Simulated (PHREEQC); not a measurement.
PHREEQC input (ion-association model, phreeqc.dat):

```
SOLUTION 1
  temp 76
  units mmol/kgw
  pH 7 charge
  S(6) 2.2
  Mn(2) 2.2
  B 0.28
  F 1.12
  Na 0.28
END
```

Output (species under 1e-08 mol/kgw left out):

```
Initial solution 1.

-----------------------------Solution composition------------------------------

	Elements           Molality       Moles

	B                 2.800e-04   2.800e-04
	F                 1.120e-03   1.120e-03
	Mn(2)             2.200e-03   2.200e-03
	Na                2.800e-04   2.800e-04
	S(6)              2.200e-03   2.200e-03

----------------------------Description of solution----------------------------

                                       pH  =   3.653      Charge balance
                                       pe  =   4.000
    Specific Conductance (µS/cm,  76°C)  = 1203
                        Density (g/cm³)  =   0.97459
                               Volume (L)  =   1.02646
                        Activity of water  =   1.000
                 Ionic strength (mol/kgw)  =   7.175e-03
                       Mass of water (kg)  =   1.000e+00
                 Total alkalinity (eq/kg)  =  -8.400e-04
                       Temperature (°C)  =  76.00
                  Electrical balance (eq)  =   4.710e-16
 Percent error, 100*(Cat-|An|)/(Cat+|An|)  =   0.00
                               Iterations  =   8
                                  Total H  = 1.110141e+02
                                  Total O  = 5.551586e+01

----------------------------Distribution of species----------------------------

                                               Log       Log       Log    mole V
   Species          Molality    Activity  Molality  Activity     Gamma  cm³/mol

   H+              2.429e-04   2.225e-04    -3.615    -3.653    -0.038      0.00
   H2O             5.551e+01   9.999e-01     1.744    -0.000     0.000     18.49
B             2.800e-04
   H3BO3           2.784e-04   2.789e-04    -3.555    -3.555     0.001     41.62
   BF2(OH)2-       1.324e-06   1.199e-06    -5.878    -5.921    -0.043     (0)
   BF(OH)3-        1.066e-07   9.660e-08    -6.972    -7.015    -0.043     (0)
   BF3OH-          8.027e-08   7.271e-08    -7.095    -7.138    -0.043     (0)
   BF4-            3.789e-08   3.432e-08    -7.422    -7.464    -0.043     (0)
F             1.120e-03
   F-              6.096e-04   5.514e-04    -3.215    -3.259    -0.044     -2.39
   HF              4.997e-04   5.005e-04    -3.301    -3.301     0.001     13.84
   MnF+            4.857e-06   4.410e-06    -5.314    -5.356    -0.042     (0)
   BF2(OH)2-       1.324e-06   1.199e-06    -5.878    -5.921    -0.043     (0)
   HF2-            1.319e-06   1.195e-06    -5.880    -5.923    -0.043     22.44
   BF(OH)3-        1.066e-07   9.660e-08    -6.972    -7.015    -0.043     (0)
   BF3OH-          8.027e-08   7.271e-08    -7.095    -7.138    -0.043     (0)
   NaF             7.986e-08   8.000e-08    -7.098    -7.097     0.001      8.39
   BF4-            3.789e-08   3.432e-08    -7.422    -7.464    -0.043     (0)
Mn(2)         2.200e-03
   Mn+2            1.685e-03   1.156e-03    -2.773    -2.937    -0.164    -20.75
   MnSO4           5.099e-04   5.107e-04    -3.293    -3.292     0.001      9.51
   MnF+            4.857e-06   4.410e-06    -5.314    -5.356    -0.042     (0)
Na            2.800e-04
   Na+             2.779e-04   2.521e-04    -3.556    -3.598    -0.042      0.10
   NaSO4-          1.983e-06   1.803e-06    -5.703    -5.744    -0.042     10.09
   NaF             7.986e-08   8.000e-08    -7.098    -7.097     0.001      8.39
S(6)          2.200e-03
   SO4-2           1.594e-03   1.082e-03    -2.798    -2.966    -0.168     15.58
   MnSO4           5.099e-04   5.107e-04    -3.293    -3.292     0.001      9.51
   HSO4-           9.452e-05   8.561e-05    -4.024    -4.067    -0.043     41.40
   NaSO4-          1.983e-06   1.803e-06    -5.703    -5.744    -0.042     10.09

------------------------------Saturation indices-------------------------------

  Phase               SI** log IAP   log K(349 K,   1 atm)

  H2(g)           -15.51    -18.64   -3.13  H2
  H2O(g)           -0.40     -0.00    0.40  H2O
  Hausmannite     -21.84     28.41   50.25  Mn3O4
  Manganite       -13.32     12.02   25.34  MnOOH
  O2(g)           -37.94    -41.04   -3.10  O2
  Pyrochroite     -10.83      4.37   15.20  Mn(OH)2
  Pyrolusite      -14.74     19.67   34.41  MnO2:H2O

**For a gas, SI = log10(fugacity). Fugacity = pressure * phi / 1 atm.
  For ideal gases, phi = 1.
```

Precipitation was switched off in this run. At this temperature some constants are extrapolated from 25 °C, and those without enthalpy data are left unchanged. Real BF4- forms and hydrolyses slowly; the run takes it at equilibrium. Rows of some solids may be left out of the saturation table. The pe isn't typed and stays at its default of 4, so the indices of metals, sulfur and redox gases mean little. Solids whose constants lack an enthalpy keep their 25 °C log K in the table.
